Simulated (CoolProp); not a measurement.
Vapour-liquid equilibrium of R125 (1) + CF3OCH3 (HFE-143m) (2) at 6.82 bar; x and y are mole fractions of (1).

Values from CoolProp's multi-fluid Helmholtz-energy mixture model, Lemmon 2005 and Akasaka 2012; pair parameters Bell 2016.

```json
[
 {"x": "0.05", "bubble temperature (°C)": "29.1", "y at the bubble point": "0.091", "dew temperature at overall composition x (°C)": "29.9", "liquid density (mol/L)": "10.74"},
 {"x": "0.125", "bubble temperature (°C)": "26.2", "y at the bubble point": "0.218", "dew temperature at overall composition x (°C)": "28.3", "liquid density (mol/L)": "10.79"},
 {"x": "0.2", "bubble temperature (°C)": "23.4", "y at the bubble point": "0.332", "dew temperature at overall composition x (°C)": "26.6", "liquid density (mol/L)": "10.83"},
 {"x": "0.275", "bubble temperature (°C)": "20.7", "y at the bubble point": "0.434", "dew temperature at overall composition x (°C)": "24.8", "liquid density (mol/L)": "10.87"},
 {"x": "0.35", "bubble temperature (°C)": "18.2", "y at the bubble point": "0.526", "dew temperature at overall composition x (°C)": "22.9", "liquid density (mol/L)": "10.90"},
 {"x": "0.425", "bubble temperature (°C)": "15.7", "y at the bubble point": "0.607", "dew temperature at overall composition x (°C)": "(withheld)", "liquid density (mol/L)": "10.93"},
 {"x": "0.5", "bubble temperature (°C)": "13.4", "y at the bubble point": "0.680", "dew temperature at overall composition x (°C)": "18.9", "liquid density (mol/L)": "10.95"},
 {"x": "0.575", "bubble temperature (°C)": "11.2", "y at the bubble point": "0.744", "dew temperature at overall composition x (°C)": "16.7", "liquid density (mol/L)": "10.97"},
 {"x": "0.65", "bubble temperature (°C)": "9.1", "y at the bubble point": "0.801", "dew temperature at overall composition x (°C)": "14.4", "liquid density (mol/L)": "10.98"},
 {"x": "0.725", "bubble temperature (°C)": "7.1", "y at the bubble point": "0.853", "dew temperature at overall composition x (°C)": "(withheld)", "liquid density (mol/L)": "10.99"},
 {"x": "0.8", "bubble temperature (°C)": "5.2", "y at the bubble point": "(withheld)", "dew temperature at overall composition x (°C)": "9.1", "liquid density (mol/L)": "10.99"},
 {"x": "0.875", "bubble temperature (°C)": "(withheld)", "y at the bubble point": "0.940", "dew temperature at overall composition x (°C)": "6.2", "liquid density (mol/L)": "10.99"},
 {"x": "0.95", "bubble temperature (°C)": "1.6", "y at the bubble point": "0.977", "dew temperature at overall composition x (°C)": "2.9", "liquid density (mol/L)": "10.98"}
]
```

Q: Some entries are withheld; supply them.

A: 
- 0.425, dew temperature at overall composition x (°C): 21.0
- 0.725, dew temperature at overall composition x (°C): 11.8
- 0.8, y at the bubble point: 0.899
- 0.875, bubble temperature (°C): 3.4

No azeotrope shows between x = 0.05 and 0.95.

Pair parameters are fitted to limited data, so mixtures are less certain than the pure fluids.
